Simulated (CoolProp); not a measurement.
The fluid at 447.85 K and 6.12 MPa flows at 2.9 m/s in a round tube of 2 mm bore and 0.25 µm roughness, fully developed (64/Re and Nu = 3.66 if laminar; Colebrook and Gnielinski if turbulent). The same conditions are run with several fluids, on thermodynamics alone (safety and materials aside).

Computed with CoolProp (reference Helmholtz-energy equation of state of each fluid (sulfur hexafluoride: Guder 2009; CHF3 (R23): Penoncello 2003; c-C4F8 (RC318): Platzer 1990; CF4 (R14): Platzer 1990; R142b: Lemmon 2006)). The equations of Platzer and Polt are older, rougher fits.

Rank sulfur hexafluoride, CHF3 (R23), c-C4F8 (RC318), CF4 (R14), R142b by Reynolds number, highest first.

c-C4F8 (RC318) (80900), R142b (72300), sulfur hexafluoride (61200), CF4 (R14) (32700), CHF3 (R23) (32100)

```csv
fluid,Darcy friction factor,pressure drop (Pa/m),heat-transfer coefficient (W/(m² K)),mass flow (kg/h)
sulfur hexafluoride,0.0205,12100,2090,9.25
CHF3 (R23),0.0235,6270,1190,4.17
c-C4F8 (RC318),0.0194,25100,4900,20.2
CF4 (R14),0.0234,7210,1220,4.81
R142b,0.0198,14800,4930,11.7
```

Transport values come from each fluid's own correlations; those of c-C4F8 (RC318), CF4 (R14), R142b are estimates that may be off by 10 % or more.
